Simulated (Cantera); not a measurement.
Mixture: 7.19 % C₂H₄, 23.2 % O₂, 69.6 % N₂, at 0.410 bar, adiabatic and at constant pressure. Ignition delay is the time to a rise of 400 K.

Detailed kinetics in Cantera: GRI-Mech 3.0 (53 species, 325 reactions). GRI-Mech 3.0 was tuned for natural gas; its chemistry of ethylene as a main component is partial and can be far from experiment.

**Question.** Predict: delay at 1175 K; delay at 1275 K; delay at 1375 K; delay at 1475 K; delay at 1575 K; delay at 1675 K; delay at 1775 K; apparent activation energy between 1575 and 1775 K.

**Answer.** 
| Quantity | Result |
|---|---|
| delay at 1175 K | 0.649 ms |
| delay at 1275 K | 0.222 ms |
| delay at 1375 K | 0.118 ms |
| delay at 1475 K | 73.8 µs |
| delay at 1575 K | 50.5 µs |
| delay at 1675 K | 36.6 µs |
| delay at 1775 K | 27.6 µs |
| apparent activation energy between 1575 and 1775 K | 70 kJ/mol |
